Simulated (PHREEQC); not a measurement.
PHREEQC input (ion-association model, phreeqc.dat):

```
SOLUTION 1
  temp 25
  units mmol/kgw
  pH 7 charge
  S(6) 0.81
  Ca 0.34
  Na 9.04
  Cl 8.1
END
```

Output (species under 1e-08 mol/kgw left out):

```
Initial solution 1.

-----------------------------Solution composition------------------------------

	Elements           Molality       Moles

	Ca                3.400e-04   3.400e-04
	Cl                8.100e-03   8.100e-03
	Na                9.040e-03   9.040e-03
	S(6)              8.100e-04   8.100e-04

----------------------------Description of solution----------------------------

                                       pH  =   7.004      Charge balance
                                       pe  =   4.000
    Specific Conductance (µS/cm,  25°C)  = 1132
                        Density (g/cm³)  =   0.99749
                               Volume (L)  =   1.00311
                        Activity of water  =   1.000
                 Ionic strength (mol/kgw)  =   1.075e-02
                       Mass of water (kg)  =   1.000e+00
                 Total alkalinity (eq/kg)  =  -3.239e-18
                       Temperature (°C)  =  25.00
                  Electrical balance (eq)  =  -5.501e-12
 Percent error, 100*(Cat-|An|)/(Cat+|An|)  =  -0.00
                               Iterations  =   3
                                  Total H  = 1.110124e+02
                                  Total O  = 5.550946e+01

----------------------------Distribution of species----------------------------

                                               Log       Log       Log    mole V
   Species          Molality    Activity  Molality  Activity     Gamma  cm³/mol

   OH-             1.138e-07   1.021e-07    -6.944    -6.991    -0.047     -4.03
   H+              1.088e-07   9.911e-08    -6.963    -7.004    -0.040      0.00
   H2O             5.551e+01   9.997e-01     1.744    -0.000     0.000     18.07
Ca            3.400e-04
   Ca+2            3.209e-04   2.125e-04    -3.494    -3.673    -0.179    -17.92
   CaSO4           1.908e-05   1.913e-05    -4.719    -4.718     0.001      7.50
Cl            8.100e-03
   Cl-             8.100e-03   7.271e-03    -2.092    -2.138    -0.047     18.14
Na            9.040e-03
   Na+             9.017e-03   8.119e-03    -2.045    -2.090    -0.046     -1.37
   NaSO4-          2.283e-05   2.060e-05    -4.642    -4.686    -0.045     14.36
S(6)          8.100e-04
   SO4-2           7.681e-04   5.061e-04    -3.115    -3.296    -0.181     14.78
   NaSO4-          2.283e-05   2.060e-05    -4.642    -4.686    -0.045     14.36
   CaSO4           1.908e-05   1.913e-05    -4.719    -4.718     0.001      7.50

------------------------------Saturation indices-------------------------------

  Phase               SI** log IAP   log K(298 K,   1 atm)

  Gypsum           -2.39     -6.97   -4.58  CaSO4:2H2O
  H2(g)           -22.06    -25.16   -3.10  H2
  H2O(g)           -1.50     -0.00    1.50  H2O
  Halite           -5.80     -4.23    1.57  NaCl
  O2(g)           -39.17    -42.06   -2.89  O2

**For a gas, SI = log10(fugacity). Fugacity = pressure * phi / 1 atm.
  For ideal gases, phi = 1.
```

No solid was allowed to form. Rows of some solids may be left out of the saturation table. The pe isn't typed and stays at its default of 4, so the indices of metals, sulfur and redox gases mean little.
